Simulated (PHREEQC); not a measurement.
Part of a PHREEQC output (ion-association model, wateq4f.dat) (species under 1e-09 mol/kgw left out):

```
Initial solution 1.

-----------------------------Solution composition------------------------------

	Elements           Molality       Moles

	P                 9.000e-04   9.000e-04
	Se(4)             4.400e-03   4.400e-03

----------------------------Description of solution----------------------------

                                       pH  =   2.611      Charge balance
                                       pe  =   4.000
                        Activity of water  =   1.000
                 Ionic strength (mol/kgw)  =   2.582e-03
                       Mass of water (kg)  =   1.000e+00
                 Total alkalinity (eq/kg)  =  -9.700e-03
                       Temperature (°C)  =  25.00
                  Electrical balance (eq)  =  -9.393e-14
 Percent error, 100*(Cat-|An|)/(Cat+|An|)  =  -0.00
                               Iterations  =   8
                                  Total H  = 1.110239e+02
                                  Total O  = 5.552302e+01

----------------------------Distribution of species----------------------------

                                               Log       Log       Log    mole V
   Species          Molality    Activity  Molality  Activity     Gamma  cm³/mol

   H+              2.582e-03   2.451e-03    -2.588    -2.611    -0.023      0.00
   H2O             5.551e+01   9.999e-01     1.744    -0.000     0.000     18.07
P             9.000e-04
   H2PO4-          6.709e-04   6.352e-04    -3.173    -3.197    -0.024     (0)
   H3PO4           2.291e-04   2.292e-04    -3.640    -3.640     0.000     (0)
   HPO4-2          2.005e-08   1.609e-08    -7.698    -7.793    -0.096     (0)
Se(4)         4.400e-03
   H2SeO3          2.489e-03   2.491e-03    -2.604    -2.604     0.000     (0)
   HSeO3-          1.911e-03   1.807e-03    -2.719    -2.743    -0.024     (0)
   SeO3-2          2.915e-09   2.331e-09    -8.535    -8.632    -0.097     (0)

------------------------------Saturation indices-------------------------------

  Phase               SI** log IAP   log K(298 K,   1 atm)

  H2(g)           -13.22    -16.37   -3.15  H2
  H2O(g)           -1.51     -0.00    1.51  H2O
  O2(g)           -56.75    -59.64   -2.89  O2
  SeO2             -5.47    -13.85   -8.38  SeO2

**For a gas, SI = log10(fugacity). Fugacity = pressure * phi / 1 atm.
  For ideal gases, phi = 1.
```

Task: What share of the Se does its main species hold, and what mean charge does dissolved Se carry?

Result: H2SeO3 holds 57 % of the Se; over all its species the charge per Se is -0.43.

Precipitation was switched off in this run. H3PO4, which wateq4f.dat lacks, is added to it with the constant of phreeqc.dat. Rows of some solids may be left out of the saturation table. The pe isn't typed and stays at its default of 4, so the indices of metals, sulfur and redox gases mean little.
